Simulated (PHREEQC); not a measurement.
Part of a PHREEQC output (ion-association model, phreeqc.dat) (species under 1e-09 mol/kgw left out):

```
Initial solution 1.

-----------------------------Solution composition------------------------------

	Elements           Molality       Moles

	F                 4.380e-03   4.380e-03
	P                 5.800e-05   5.800e-05
	Si                3.800e-04   3.800e-04

----------------------------Description of solution----------------------------

                                       pH  =   2.844      Charge balance
                                       pe  =   4.000
    Specific Conductance (µS/cm,  25°C)  = 555
                        Density (g/cm³)  =   0.99711
                               Volume (L)  =   1.00301
                        Activity of water  =   1.000
                 Ionic strength (mol/kgw)  =   1.775e-03
                       Mass of water (kg)  =   1.000e+00
                 Total alkalinity (eq/kg)  =  -4.438e-03
                       Temperature (°C)  =  25.00
                  Electrical balance (eq)  =   1.006e-13
 Percent error, 100*(Cat-|An|)/(Cat+|An|)  =   0.00
                               Iterations  =   8
                                  Total H  = 1.110163e+02
                                  Total O  = 5.550685e+01

----------------------------Distribution of species----------------------------

                                               Log       Log       Log    mole V
   Species          Molality    Activity  Molality  Activity     Gamma  cm³/mol

   H+              1.496e-03   1.432e-03    -2.825    -2.844    -0.019      0.00
   H2O             5.551e+01   9.999e-01     1.744    -0.000     0.000     18.07
F             4.380e-03
   HF              1.810e-03   1.811e-03    -2.742    -2.742     0.000     12.50
   F-              8.841e-04   8.434e-04    -3.053    -3.074    -0.020     -1.31
   SiF6-2          2.789e-04   2.317e-04    -3.555    -3.635    -0.080     42.61
   HF2-            6.142e-06   5.861e-06    -5.212    -5.232    -0.020     22.07
P             5.800e-05
   H2PO4-          4.828e-05   4.611e-05    -4.316    -4.336    -0.020     33.22
   H3PO4           9.717e-06   9.721e-06    -5.012    -5.012     0.000     47.41
   HPO4-2          2.406e-09   1.999e-09    -8.619    -8.699    -0.080      6.75
Si            3.800e-04
   SiF6-2          2.789e-04   2.317e-04    -3.555    -3.635    -0.080     42.61
   H4SiO4          1.011e-04   1.012e-04    -3.995    -3.995     0.000     52.08

------------------------------Saturation indices-------------------------------

  Phase               SI** log IAP   log K(298 K,   1 atm)

  Chalcedony       -0.44     -3.99   -3.55  SiO2
  H2(g)           -13.74    -16.84   -3.10  H2
  H2O(g)           -1.50     -0.00    1.50  H2O
  O2(g)           -55.81    -58.70   -2.89  O2
  Quartz           -0.01     -3.99   -3.98  SiO2
  SiO2(a)          -1.28     -3.99   -2.71  SiO2

**For a gas, SI = log10(fugacity). Fugacity = pressure * phi / 1 atm.
  For ideal gases, phi = 1.
```

Q: What share of the F does its main species hold, and what mean charge does dissolved F carry?

A: HF holds 41 % of the F; over all its species the charge per F is -0.33.

This is a speciation only: nothing precipitates in the calculation. SiF6-2 is the database's only silicon fluoride. Rows of some solids may be left out of the saturation table. The pe isn't typed and stays at its default of 4, so the indices of metals, sulfur and redox gases mean little. The printed conductance leaves out ions that have no diffusion coefficient in the database.
